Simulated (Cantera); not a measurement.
Mixture: CH4 : O2 : N2 = 1 : 2.67 : 10 (molar parts), at 1700000 Pa, adiabatic and at constant pressure. Ignition delay is the time to a rise of 400 K.

Model: GRI-Mech 3.0 (53 species, 325 reactions), integrated in Cantera. The pressure lies above the range GRI-Mech 3.0 was tuned for (to about 10 atm).

At T0 = 1375 K, what is the delay, and which 8 reactions control it most (d ln τ / d ln k, from doubling and halving each rate constant)?

The delay is 0.341 ms.
| reaction | d ln τ / d ln k | faster rate |
|---|---|---|
| 2 CH3 (+M) <=> C2H6 (+M) | 0.52 | lengthens it |
| CH3 + HO2 <=> CH3O + OH | -0.41 | shortens it |
| CH3 + O2 <=> CH3O + O | -0.40 | shortens it |
| CH2O + O2 <=> HCO + HO2 | -0.26 | shortens it |
| CH3 + O2 <=> CH2O + OH | -0.24 | shortens it |
| H + O2 <=> O + OH | -0.22 | shortens it |
| CH4 + H <=> CH3 + H2 | 0.22 | lengthens it |
| 2 HO2 <=> H2O2 + O2 | 0.13 | lengthens it |
